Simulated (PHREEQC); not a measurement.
Part of a PHREEQC output (ion-association model, phreeqc.dat) (species under 1e-09 mol/kgw left out):

```
Initial solution 1.

-----------------------------Solution composition------------------------------

	Elements           Molality       Moles

	Cl                7.100e-03   7.100e-03
	F                 1.930e-02   1.930e-02
	N(-3)             7.100e-03   7.100e-03
	P                 1.200e-03   1.200e-03
	Si                8.500e-04   8.500e-04

----------------------------Description of solution----------------------------

                                       pH  =   2.373      Charge balance
                                       pe  =   4.000
    Specific Conductance (µS/cm,  25°C)  = 2630
                        Density (g/cm³)  =   0.99746
                               Volume (L)  =   1.00345
                        Activity of water  =   0.999
                 Ionic strength (mol/kgw)  =   1.263e-02
                       Mass of water (kg)  =   1.000e+00
                 Total alkalinity (eq/kg)  =  -2.050e-02
                       Temperature (°C)  =  25.00
                  Electrical balance (eq)  =  -1.923e-12
 Percent error, 100*(Cat-|An|)/(Cat+|An|)  =  -0.00
                               Iterations  =  13
                                  Total H  = 1.110603e+02
                                  Total O  = 5.551102e+01

----------------------------Distribution of species----------------------------

                                               Log       Log       Log    mole V
   Species          Molality    Activity  Molality  Activity     Gamma  cm³/mol

   H+              4.678e-03   4.237e-03    -2.330    -2.373    -0.043      0.00
   H2O             5.551e+01   9.994e-01     1.744    -0.000     0.000     18.07
Cl            7.100e-03
   Cl-             7.100e-03   6.323e-03    -2.149    -2.199    -0.050     18.15
F             1.930e-02
   HF              1.190e-02   1.193e-02    -1.925    -1.923     0.001     12.50
   F-              2.111e-03   1.878e-03    -2.676    -2.726    -0.051     -1.24
   SiF6-2          8.500e-04   5.443e-04    -3.071    -3.264    -0.194     42.88
   HF2-            9.637e-05   8.597e-05    -4.016    -4.066    -0.050     22.14
N(-3)         7.100e-03
   NH4+            7.100e-03   6.292e-03    -2.149    -2.201    -0.052     18.03
P             1.200e-03
   H2PO4-          7.706e-04   6.903e-04    -3.113    -3.161    -0.048     33.30
   H3PO4           4.293e-04   4.306e-04    -3.367    -3.366     0.001     47.41
   HPO4-2          1.580e-08   1.012e-08    -7.801    -7.995    -0.194      7.01
Si            8.500e-04
   SiF6-2          8.500e-04   5.443e-04    -3.071    -3.264    -0.194     42.88
   H4SiO4          2.532e-08   2.540e-08    -7.596    -7.595     0.001     52.08

------------------------------Saturation indices-------------------------------

  Phase               SI** log IAP   log K(298 K,   1 atm)

  Chalcedony       -4.04     -7.59   -3.55  SiO2
  H2(g)           -12.79    -15.90   -3.10  H2
  H2O(g)           -1.50     -0.00    1.50  H2O
  NH3(g)          -10.87     -9.07    1.80  NH3
  O2(g)           -57.70    -60.59   -2.89  O2
  Quartz           -3.61     -7.59   -3.98  SiO2
  SiO2(a)          -4.88     -7.59   -2.71  SiO2

**For a gas, SI = log10(fugacity). Fugacity = pressure * phi / 1 atm.
  For ideal gases, phi = 1.
```

**Question.** What share of the P does its main species hold, and what mean charge does dissolved P carry?

**Answer.** H2PO4- holds 64 % of the P; over all its species the charge per P is -0.64.

No solid was allowed to form. SiF6-2 is the database's only silicon fluoride. Rows of some solids may be left out of the saturation table. The pe isn't typed and stays at its default of 4, so the indices of metals, sulfur and redox gases mean little. The printed conductance leaves out ions that have no diffusion coefficient in the database.
